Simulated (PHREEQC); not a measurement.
Part of a PHREEQC output (ion-association model, wateq4f.dat) (species under 1e-09 mol/kgw left out):

```
Initial solution 1.

-----------------------------Solution composition------------------------------

	Elements           Molality       Moles

	Cl                9.188e-04   9.188e-04
	Cu(2)             8.600e-03   8.600e-03
	Fe(3)             3.000e-04   3.000e-04
	S(6)              8.600e-03   8.600e-03

----------------------------Description of solution----------------------------

                                       pH  =   3.665      Charge balance
                                       pe  =   4.000
                        Activity of water  =   1.000
                 Ionic strength (mol/kgw)  =   2.549e-02
                       Mass of water (kg)  =   1.000e+00
                 Total alkalinity (eq/kg)  =  -6.188e-04
                       Temperature (°C)  =  25.00
                  Electrical balance (eq)  =  -3.123e-17
 Percent error, 100*(Cat-|An|)/(Cat+|An|)  =  -0.00
                               Iterations  =   9
                                  Total H  = 1.110131e+02
                                  Total O  = 5.554093e+01

----------------------------Distribution of species----------------------------

                                               Log       Log       Log    mole V
   Species          Molality    Activity  Molality  Activity     Gamma  cm³/mol

   H+              2.456e-04   2.162e-04    -3.610    -3.665    -0.055      0.00
   H2O             5.551e+01   9.997e-01     1.744    -0.000     0.000     18.07
Cl            9.188e-04
   Cl-             9.101e-04   7.775e-04    -3.041    -3.109    -0.068     (0)
   CuCl+           8.584e-06   7.352e-06    -5.066    -5.134    -0.067     (0)
   FeCl+2          8.134e-08   4.490e-08    -7.090    -7.348    -0.258     (0)
   CuCl2           3.052e-09   3.070e-09    -8.515    -8.513     0.003     (0)
Cu(2)         8.600e-03
   Cu+2            6.215e-03   3.513e-03    -2.207    -2.454    -0.248     (0)
   CuSO4           2.376e-03   2.390e-03    -2.624    -2.622     0.003     (0)
   CuCl+           8.584e-06   7.352e-06    -5.066    -5.134    -0.067     (0)
   CuOH+           1.897e-07   1.624e-07    -6.722    -6.789    -0.067     (0)
   Cu2(OH)2+2      2.126e-08   1.154e-08    -7.672    -7.938    -0.265     (0)
   CuCl2           3.052e-09   3.070e-09    -8.515    -8.513     0.003     (0)
   Cu(OH)2         1.560e-09   1.569e-09    -8.807    -8.804     0.003     (0)
Fe(3)         3.000e-04
   FeOH+2          1.034e-04   5.709e-05    -3.985    -4.243    -0.258     (0)
   Fe(OH)2+        1.011e-04   8.739e-05    -3.995    -4.059    -0.063     (0)
   FeSO4+          8.105e-05   6.986e-05    -4.091    -4.156    -0.065     (0)
   Fe+3            6.018e-06   1.912e-06    -5.221    -5.718    -0.498     (0)
   Fe(SO4)2-       5.932e-06   5.092e-06    -5.227    -5.293    -0.066     (0)
   Fe2(OH)2+4      1.010e-06   8.771e-08    -5.996    -7.057    -1.061     (0)
   FeCl+2          8.134e-08   4.490e-08    -7.090    -7.348    -0.258     (0)
   FeHSO4+2        7.451e-08   4.045e-08    -7.128    -7.393    -0.265     (0)
   Fe3(OH)4+5      7.286e-08   1.602e-09    -7.138    -8.795    -1.658     (0)
   Fe(OH)3         5.175e-08   5.205e-08    -7.286    -7.284     0.003     (0)
S(6)          8.600e-03
   SO4-2           6.050e-03   3.332e-03    -2.218    -2.477    -0.259     (0)
   CuSO4           2.376e-03   2.390e-03    -2.624    -2.622     0.003     (0)
   HSO4-           8.152e-05   7.004e-05    -4.089    -4.155    -0.066     (0)
   FeSO4+          8.105e-05   6.986e-05    -4.091    -4.156    -0.065     (0)
   Fe(SO4)2-       5.932e-06   5.092e-06    -5.227    -5.293    -0.066     (0)
   FeHSO4+2        7.451e-08   4.045e-08    -7.128    -7.393    -0.265     (0)

------------------------------Saturation indices-------------------------------

  Phase               SI** log IAP   log K(298 K,   1 atm)

  Antlerite        -3.47      4.82    8.29  Cu3(OH)4SO4
  Atacamite        -4.36      2.98    7.34  Cu2(OH)3Cl
  Brochantite      -5.64      9.70   15.34  Cu4(OH)6SO4
  Chalcanthite     -2.29     -4.93   -2.64  CuSO4:5H2O
  Cu(OH)2          -3.76      4.88    8.64  Cu(OH)2
  CuOCuSO4        -11.59     -0.06   11.53  CuO:CuSO4
  CuSO4            -7.94     -4.93    3.01  CuSO4
  Fe(OH)2.7Cl.3     6.28      3.24   -3.04  Fe(OH)2.7Cl0.3
  Fe(OH)3(a)        0.39      5.28    4.89  Fe(OH)3
  Goethite          6.28      5.28   -1.00  FeOOH
  H2(g)           -15.33    -18.48   -3.15  H2
  H2O(g)           -1.51     -0.00    1.51  H2O
  Hematite         14.56     10.55   -4.01  Fe2O3
  JarositeH         1.60     -3.79   -5.39  (H3O)Fe3(SO4)2(OH)6
  Langite          -7.09      9.70   16.79  Cu4(OH)6SO4:H2O
  Maghemite         4.17     10.55    6.39  Fe2O3
  Melanothallite  -12.40     -8.67    3.73  CuCl2
  O2(g)           -52.53    -55.42   -2.89  O2
  Tenorite         -2.74      4.88    7.62  CuO

**For a gas, SI = log10(fugacity). Fugacity = pressure * phi / 1 atm.
  For ideal gases, phi = 1.
```

### Question
What share of the Fe does its main species hold, and what mean charge does dissolved Fe carry?

### Answer
FeOH+2 holds 34 % of the Fe; over all its species the charge per Fe is 1.35.

This is a speciation only: nothing precipitates in the calculation. Examples of supersaturated solids here: Fe(OH)3(a), Hematite (slow to form). Others may be too. Rows of some solids may be left out of the saturation table. The pe isn't typed and stays at its default of 4, so the indices of metals, sulfur and redox gases mean little.
